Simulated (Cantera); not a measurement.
Input: 1 mol CCl₄, 0.26 mol CH₄, held at 2248 K and 7.50 Torr.

Equilibrium computed with Cantera from the NASA thermochemical tables; the gas is ideal and each condensed phase is pure. Candidate condensed phases: C, C₆H₆, C₇H₈, C₈H₁₈; 91 gas species. Kinetics and transport are ignored.

What is the equilibrium state?


```json
{
  "x(Cl)": "0.738",
  "x(HCl)": "0.258",
  "x(Cl₂)": "0.00185",
  "x(H)": "0.00136",
  "x(H₂)": "0.000345",
  "x(C₂HCl)": "6.22e-6",
  "x(C₂Cl₂)": "4.92e-6",
  "x(C₂H₂ (acetylene))": "1.14e-6",
  "n(C(graphite))": "1.26 mol",
  "gas_amount": "3.999 mol"
}
```
